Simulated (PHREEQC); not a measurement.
Part of a PHREEQC output (ion-association model, wateq4f.dat) (species under 1e-09 mol/kgw left out):

```
Initial solution 1.

-----------------------------Solution composition------------------------------

	Elements           Molality       Moles

	Cu(2)             7.900e-03   7.900e-03
	Na                4.200e-01   4.200e-01
	S(6)              4.279e-01   4.279e-01

----------------------------Description of solution----------------------------

                                       pH  =   0.994      Charge balance
                                       pe  =   4.000
                        Activity of water  =   0.984
                 Ionic strength (mol/kgw)  =   6.307e-01
                       Mass of water (kg)  =   1.000e+00
                 Total alkalinity (eq/kg)  =  -4.200e-01
                       Temperature (°C)  =  25.00
                  Electrical balance (eq)  =   1.580e-12
 Percent error, 100*(Cat-|An|)/(Cat+|An|)  =   0.00
                               Iterations  =   9
                                  Total H  = 1.114324e+02
                                  Total O  = 5.721782e+01

----------------------------Distribution of species----------------------------

                                               Log       Log       Log    mole V
   Species          Molality    Activity  Molality  Activity     Gamma  cm³/mol

   H+              1.341e-01   1.015e-01    -0.873    -0.994    -0.121      0.00
   H2O             5.551e+01   9.839e-01     1.744    -0.007     0.000     18.07
Cu(2)         7.900e-03
   Cu+2            4.443e-03   1.038e-03    -2.352    -2.984    -0.632     (0)
   CuSO4           3.457e-03   3.997e-03    -2.461    -2.398     0.063     (0)
Na            4.200e-01
   Na+             3.824e-01   2.701e-01    -0.418    -0.568    -0.151     (0)
   NaSO4-          3.762e-02   2.554e-02    -1.425    -1.593    -0.168     (0)
S(6)          4.279e-01
   HSO4-           2.859e-01   1.862e-01    -0.544    -0.730    -0.186     (0)
   SO4-2           1.009e-01   1.887e-02    -0.996    -1.724    -0.728     (0)
   NaSO4-          3.762e-02   2.554e-02    -1.425    -1.593    -0.168     (0)
   CuSO4           3.457e-03   3.997e-03    -2.461    -2.398     0.063     (0)

------------------------------Saturation indices-------------------------------

  Phase               SI** log IAP   log K(298 K,   1 atm)

  Antlerite       -15.02     -6.73    8.29  Cu3(OH)4SO4
  Brochantite     -23.08     -7.74   15.34  Cu4(OH)6SO4
  Chalcanthite     -2.10     -4.74   -2.64  CuSO4:5H2O
  Cu(OH)2          -9.65     -1.01    8.64  Cu(OH)2
  CuOCuSO4        -17.24     -5.71   11.53  CuO:CuSO4
  CuSO4            -7.72     -4.71    3.01  CuSO4
  H2(g)            -9.99    -13.14   -3.15  H2
  H2O(g)           -1.52     -0.01    1.51  H2O
  Langite         -24.54     -7.75   16.79  Cu4(OH)6SO4:H2O
  Mirabilite       -1.82     -2.93   -1.11  Na2SO4:10H2O
  O2(g)           -63.23    -66.12   -2.89  O2
  Tenorite         -8.62     -1.00    7.62  CuO
  Thenardite       -2.68     -2.86   -0.18  Na2SO4

**For a gas, SI = log10(fugacity). Fugacity = pressure * phi / 1 atm.
  For ideal gases, phi = 1.
```

Task: What share of the Cu does its main species hold, and what mean charge does dissolved Cu carry?

Result: Cu+2 holds 56 % of the Cu; over all its species the charge per Cu is 1.12.

No solid was allowed to form. Rows of some solids may be left out of the saturation table. The pe isn't typed and stays at its default of 4, so the indices of metals, sulfur and redox gases mean little.
